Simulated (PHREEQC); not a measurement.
PHREEQC input (ion-association model, wateq4f.dat):

```
SOLUTION 1
  temp 20
  units mol/kgw
  pH 7 charge
  N(5) 0.0004
  Sr 0.0002
END
```

Output (species under 1e-10 mol/kgw left out):

```
Initial solution 1.

-----------------------------Solution composition------------------------------

	Elements           Molality       Moles

	N(5)              4.000e-04   4.000e-04
	Sr                2.000e-04   2.000e-04

----------------------------Description of solution----------------------------

                                       pH  =   7.084      Charge balance
                                       pe  =   4.000
                        Activity of water  =   1.000
                 Ionic strength (mol/kgw)  =   6.001e-04
                       Mass of water (kg)  =   1.000e+00
                 Total alkalinity (eq/kg)  =   1.313e-19
                       Temperature (°C)  =  20.00
                  Electrical balance (eq)  =   5.122e-13
 Percent error, 100*(Cat-|An|)/(Cat+|An|)  =   0.00
                               Iterations  =   3
                                  Total H  = 1.110124e+02
                                  Total O  = 5.550742e+01

----------------------------Distribution of species----------------------------

                                               Log       Log       Log    mole V
   Species          Molality    Activity  Molality  Activity     Gamma  cm³/mol

   H+              8.472e-08   8.250e-08    -7.072    -7.084    -0.012      0.00
   OH-             8.461e-08   8.229e-08    -7.073    -7.085    -0.012     (0)
   H2O             5.551e+01   1.000e+00     1.744    -0.000     0.000     18.05
N(5)          4.000e-04
   NO3-            4.000e-04   3.890e-04    -3.398    -3.410    -0.012     (0)
Sr            2.000e-04
   Sr+2            2.000e-04   1.793e-04    -3.699    -3.746    -0.047     (0)
   SrOH+           1.146e-10   1.115e-10    -9.941    -9.953    -0.012     (0)

------------------------------Saturation indices-------------------------------

  Phase               SI** log IAP   log K(293 K,   1 atm)

  H2(g)           -22.17    -25.30   -3.13  H2
  H2O(g)           -1.64     -0.00    1.64  H2O
  O2(g)           -40.58    -43.43   -2.85  O2

**For a gas, SI = log10(fugacity). Fugacity = pressure * phi / 1 atm.
  For ideal gases, phi = 1.
```

No solid was allowed to form. Species that the database lacks are ignored. Rows of some solids may be left out of the saturation table. The pe isn't typed and stays at its default of 4, so the indices of metals, sulfur and redox gases mean little.
